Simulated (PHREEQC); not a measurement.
Predominance of Mn at 25 °C: total Mn 0.001 mol/kgw, in an inert sodium salt; pH is set by adding NaOH or an inert acid, and the ionic strength runs from 0.015 to 0.15 mol/kgw over the map. No CO2 enters from the air. The second axis is pe, inside the stability field of water, with full redox equilibrium. Solids allowed: Pyrochroite, Pyrolusite, Manganite, Hausmannite, Bixbyite. Others were left out.  Each point names the form that holds most of the Mn.

All values are PHREEQC results (ion-association model, wateq4f.dat), not measurements.

**Question.** Which form predominates at each of these points? (1) pH 13, pe -1 (Eh -0.06 V); (2) pH 11, pe -1 (Eh -0.06 V); (3) pH 4, pe 5 (Eh 0.30 V); (4) pH 10, pe 8 (Eh 0.47 V).

**Answer.** (1) Hausmannite (solid); (2) Hausmannite (solid); (3) Mn+2; (4) Pyrolusite (solid).

Phases and species missing from the database can't appear, and slow reactions may keep a real system off this map.
